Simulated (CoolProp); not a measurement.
The fluid at 377.01 K and 10.1 MPa is throttled through a valve to 6.66 MPa with no heat exchange. The same conditions are run with several fluids, on thermodynamics alone (safety and materials aside).

Model: reference Helmholtz-energy equation of state of each fluid (CHF3 (R23): Penoncello 2003; R407C: Lemmon 2003; hydrogen chloride: Thol 2018; R134a: Tillner-Roth 1994; R143a: Lemmon and Jacobsen 2000), in CoolProp. Blends and air are pseudo-pure fits.

```json
[
 {"fluid": "CHF3 (R23)", "temperature change (K)": "-19.7", "final phase": "supercritical", "final density (kg/m³)": "221"},
 {"fluid": "R407C", "temperature change (K)": "-7.6", "final phase": "supercritical", "final density (kg/m³)": "714"},
 {"fluid": "hydrogen chloride", "temperature change (K)": "-27.2", "final phase": "gas", "final density (kg/m³)": "114"},
 {"fluid": "R134a", "temperature change (K)": "-3.2", "final phase": "liquid", "final density (kg/m³)": "887"},
 {"fluid": "R143a", "temperature change (K)": "-8.5", "final phase": "supercritical", "final density (kg/m³)": "573"}
]
```
